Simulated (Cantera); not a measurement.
Source: NASA polynomial tables (part measured, part estimated), evaluated in Cantera. Values are per mole of reaction as written; species without (g) are pure solids or liquids, kept so even where they would boil at 1 bar. TiN, TiO: taken at fixed stoichiometry.

Between 798 and 2198 K, where is each reaction favourable under standard conditions?
- NO(g) + 5 TiO ⇌ TiN + 2 Ti2O3


- NO(g) + 5 TiO ⇌ TiN + 2 Ti2O3: ΔG° is -607 kJ at 798 K and -349 kJ at 2198 K; it stays negative (K > 1). ΔH° is -777 kJ and ΔS° -195 J/K at 2198 K.
